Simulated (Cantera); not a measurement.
A Cantera script and what it prints.

```python
import numpy as np
import cantera as ct

gas_names = """
    C CCL CCL2 CCL3 CCL4 CH CHCL CHCL3 CH2 CH2CL2 CH3 CH3CL CH4 C2 C2CL2 C2CL4 C2CL6 C2H C2HCL
    C2H2,acetylene C2H2,vinylidene C2H3,vinyl C2H4 C2H5 C2H6 C3 C3H3,propargyl C3H4,allene C3H4,propyne
    C3H4,cyclo- C3H5,allyl C3H6,propylene C3H6,cyclo- C3H7,n-propyl C3H7,i-propyl C3H8 C4 C4H2
    C4H4,1,3-cyclo- C4H6,butadiene C4H6,2-butyne C4H6,cyclo- C4H8,1-butene C4H8,cis2-buten
    C4H8,tr2-butene C4H8,isobutene C4H8,cyclo- C4H9,n-butyl C4H9,i-butyl C4H9,s-butyl C4H9,t-butyl
    C4H10,isobutane C4H10,n-butane C5 C5H6,1,3cyclo- C5H8,cyclo- C5H10,1-pentene C5H10,cyclo-
    C5H11,pentyl C5H11,t-pentyl C5H12,n-pentane C5H12,i-pentane CH3C(CH3)2CH3 C6H2 C6H5,phenyl C6H6
    C6H10,cyclo- C6H12,1-hexene C6H12,cyclo- C6H13,n-hexyl C7H7,benzyl C7H8 C7H14,1-heptene
    C7H15,n-heptyl C7H16,n-heptane C8H8,styrene C8H10,ethylbenz C8H16,1-octene C8H17,n-octyl
    C8H18,isooctane C8H18,n-octane C9H19,n-nonyl C10H8,naphthale C10H21,n-decyl C12H9,o-bipheny
    C12H10,bipheny CL CL2 H HCL H2 Si SiC SiC2 SiC4H12 SiCL SiCL2 SiCL3 SiCL4 SiH SiHCL3 SiH2 SiH2CL2
    SiH3 SiH3CL SiH4 Si2 Si2C Si3
""".split()
cond_names = """
    C(gr) C6H6(L) C7H8(L) C8H18(L),n-octa Si(cr) Si(L) SiC(b)
""".split()


def load(file, names, dense=False):
    # The tables refer to 1 bar. Condensed volumes are neglected.
    table = {s.name: s for s in ct.Species.list_from_file(file)}
    out = []
    for n in names:
        d = dict(table[n].input_data)
        d["thermo"] = dict(d["thermo"], **{"reference-pressure": 1e5})
        if dense:
            d["equation-of-state"] = {"model": "constant-volume", "density": "1e6 g/cm^3"}
        out.append(ct.Species.from_dict(d))
    return out


gas = ct.Solution(thermo="ideal-gas", species=load("nasa_gas.yaml", gas_names))
cond = {s.name: ct.Solution(thermo="fixed-stoichiometry", species=[s], name=s.name)
        for s in load("nasa_condensed.yaml", cond_names, dense=True)}
atoms = {
    'CH3SiCl3': {'C': 1, 'H': 3, 'Si': 1, 'CL': 3},
    'C3H8': {'C': 3, 'H': 8},
    'H2': {'H': 2},
}
top_T = {'C(gr)': 4500, 'SiC(b)': 3050}  # K; cautious upper limits of use, not melting points


def equilibrate(T, P, feed):
    n = {}
    for name, mol in feed.items():
        for a, k in atoms[name].items():
            n[a] = n.get(a, 0.0) + k * mol
    gas.TPX = T, P, n
    mass = sum(n.values()) * gas.mean_molecular_weight
    gas.equilibrate("TP")
    valid = [c for c in cond.values() if c.min_temp <= T <= top_T.get(c.name, c.max_temp)]
    mix = ct.Mixture([(gas, mass / gas.mean_molecular_weight)] + [(c, 0.0) for c in valid])
    mix.T, mix.P = T, P
    mix.equilibrate("TP", solver="vcs", rtol=1e-11, max_steps=5000)
    return mix


results = []
feed = {'CH3SiCl3': 1, 'C3H8': 0.49, 'H2': 330}  # mol
P = 2700  # Pa
for T in [1700, 1750, 1800, 1850, 1900, 1950, 2000, 2050, 2100]:
    mix = equilibrate(T, P, feed)
    results.append((T, P, feed, dict(zip(mix.species_names, mix.species_moles))))
    x = sorted(zip(gas.X, gas.species_names), reverse=True)
    print(f"T = {T:g} K  P = {P:g} Pa  gas = {mix.phase_moles(0):.4g} mol")
    print("   x: " + "  ".join(f"{s} {v:.3e}" for v, s in x if v > 0.001))
    print("   condensed (mol): " + ("  ".join(f"{mix.phase(i).name} {mix.phase_moles(i):.4g}"
          for i in range(1, mix.n_phases) if mix.phase_moles(i) > 1e-12) or "none"))
```

Result:

```
T = 1700 K  P = 2700 Pa  gas = 335.1 mol
   x: H2 9.901e-01  HCL 8.938e-03
   condensed (mol): C(gr) 1.413  SiC(b) 0.9983
T = 1750 K  P = 2700 Pa  gas = 335.2 mol
   x: H2 9.895e-01  HCL 8.930e-03  H 1.408e-03
   condensed (mol): C(gr) 1.388  SiC(b) 0.9977
T = 1800 K  P = 2700 Pa  gas = 335.3 mol
   x: H2 9.887e-01  HCL 8.919e-03  H 2.167e-03
   condensed (mol): C(gr) 1.35  SiC(b) 0.9965
T = 1850 K  P = 2700 Pa  gas = 335.5 mol
   x: H2 9.875e-01  HCL 8.905e-03  H 3.258e-03
   condensed (mol): C(gr) 1.296  SiC(b) 0.9941
T = 1900 K  P = 2700 Pa  gas = 335.8 mol
   x: H2 9.859e-01  HCL 8.885e-03  H 4.795e-03
   condensed (mol): C(gr) 1.222  SiC(b) 0.9892
T = 1950 K  P = 2700 Pa  gas = 336.1 mol
   x: H2 9.836e-01  HCL 8.857e-03  H 6.919e-03
   condensed (mol): C(gr) 1.123  SiC(b) 0.9788
T = 2000 K  P = 2700 Pa  gas = 336.7 mol
   x: H2 9.804e-01  H 9.799e-03  HCL 8.821e-03
   condensed (mol): C(gr) 0.9973  SiC(b) 0.9573
T = 2050 K  P = 2700 Pa  gas = 337.3 mol
   x: H2 9.762e-01  H 1.364e-02  HCL 8.772e-03  C2H2,acetylene 1.036e-03
   condensed (mol): C(gr) 0.8433  SiC(b) 0.9135
T = 2100 K  P = 2700 Pa  gas = 338.3 mol
   x: H2 9.706e-01  H 1.868e-02  HCL 8.708e-03  C2H2,acetylene 1.402e-03
   condensed (mol): C(gr) 0.6671  SiC(b) 0.8263
```

Equilibrium computed with Cantera from the NASA thermochemical tables; the gas is ideal and each condensed phase is pure. The feed counts by its element totals alone. The tables' values for SiCl are old estimates; treat these amounts as uncertain. Gases not in the tables: Si2H6 and higher silanes.
